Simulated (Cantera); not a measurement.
A perfectly stirred reactor is fed with C2H6 : O2 : N2 = 1 : 7.45 : 89.4 (molar parts), at 0.444 atm; it is adiabatic with a 800 K inlet, and is followed from long to short residence time, starting on the burning branch (τ in s: 0.18, 0.086, 0.041, 0.019, 0.009, 0.0042, 0.002, 0.00093, 0.00044, 0.00021, 9.6e-05, 4.5e-05, 2.1e-05).

Detailed kinetics in Cantera: GRI-Mech 3.0 (53 species, 325 reactions).

What does this change do: 0.59 parts H2 added?


```tsv
quantity	before	after
blow-out, bracketed by the residence times tried	burning at 19.0 ms, out at 9.00 ms	burning at 9.00 ms, out at 4.20 ms
x(C2H6) at τ = 0.180 s	7.64e-6	5.07e-6
x(O2) at τ = 0.180 s	0.0405	0.0373
x(H2O) at τ = 0.180 s	0.0303	0.0362
x(NO2) at τ = 0.180 s	9.79e-10	1.14e-9
x(H) at τ = 0.180 s	1.57e-5	2.35e-5
x(C2H6) at τ = 2.00 ms	0.0102	0.0102
x(O2) at τ = 2.00 ms	0.0761	0.0757
x(H2O) at τ = 2.00 ms	<1e-12	<1e-12
x(NO2) at τ = 2.00 ms	<1e-12	<1e-12
x(H) at τ = 2.00 ms	<1e-12	<1e-12
```
